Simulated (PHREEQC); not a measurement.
Model water analysis in mg/kgw, 9.3 °C, pH 7.03: Na 2650; K 2.54; Ca 273; Mg 134; Cl 3880; S(6) as SO4 1080; Alkalinity as HCO3 7.21; Si as SiO2 16.6; Sr 8.05; Ba 2.35; Br 56.6.

Valence states are taken as typed.

All values are PHREEQC results (Pitzer model, pitzer.dat), not measurements.

```json
[
 {"quantity": "CO2 (mol/kgw)", "before": "2.59e-5", "after": "6.25e-5"},
 {"quantity": "H3SiO4- (mol/kgw)", "before": "3.58e-7", "after": "1.41e-6"},
 {"quantity": "CO3-2 (mol/kgw)", "before": "1.28e-7", "after": "6.39e-7"},
 {"quantity": "MgCO3 (mol/kgw)", "before": "3.98e-8", "after": "2.34e-7"},
 {"quantity": "HSO4- (mol/kgw)", "before": "2.04e-8", "after": "3.45e-8"},
 {"quantity": "SI of Celestite (SrSO4)", "before": "-0.55", "after": "-0.02"},
 {"quantity": "SI of Gypsum (CaSO4:2H2O)", "before": "-0.66", "after": "-0.13"}
]
```

Question: Name the change that produced these shifts.
A) Mg from 134 to 268 mg/kgw
B) pH from 7.03 to 6.53 at the same alkalinity
C) pH from 7.03 to 6.73 at the same alkalinity
D) all concentrations times 3 at the same typed pH
E) Sr from 8.05 to 16.1 mg/kgw

Answer: D, all concentrations times 3 at the same typed pH

No solid was allowed to form. Some of these states are supersaturated (in Barite, for instance). At this temperature some constants are extrapolated from 25 °C, and those without enthalpy data are left unchanged.
